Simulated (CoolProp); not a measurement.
Saturated liquid density (kg/m³) of CF3OCH3 (HFE-143m): the reference equation beside estimates from Tc = 377.9 K, pc = 3.645 MPa, ω = 0.289. Rackett uses Z = 0.29056 − 0.08775 ω.

Computed with CoolProp (reference Helmholtz-energy equation of state, Akasaka 2012).

```csv
T (K),reference,Rackett,van der Waals,Redlich-Kwong,Soave-Redlich-Kwong,Peng-Robinson
272,1173,1101,650.8,939.6,985.5,1116
276.3,1161,1089,643.9,927.3,973.6,1103
280.6,1148,1077,636.8,914.7,961.4,1090
284.8,1135,1065,629.7,902.0,949.1,1076
289.1,1121,1052,622.3,888.7,936.0,1062
293.4,1108,1039,614.6,874.9,922.4,1046
297.6,1094,1026,607.0,861.2,908.7,1031
301.9,1079,1013,598.9,846.6,894.2,1015
306.2,1064,999.0,590.6,831.6,879.1,997.8
310.4,1049,985.0,582.2,816.5,863.7,980.4
314.7,1033,970.2,573.3,800.5,847.3,961.8
319,1017,954.9,564.1,784.0,830.2,942.4
323.2,1000,939.5,554.8,767.2,812.7,922.4
```

Absolute difference from the reference over all 13 rows, mean and median: Rackett 6.1 and 6.1 %, van der Waals 44.5 and 44.5 %, Redlich-Kwong 21.4 and 21.3 %, Soave-Redlich-Kwong 17.1 and 16.9 %, Peng-Robinson 6.0 and 5.8 %.
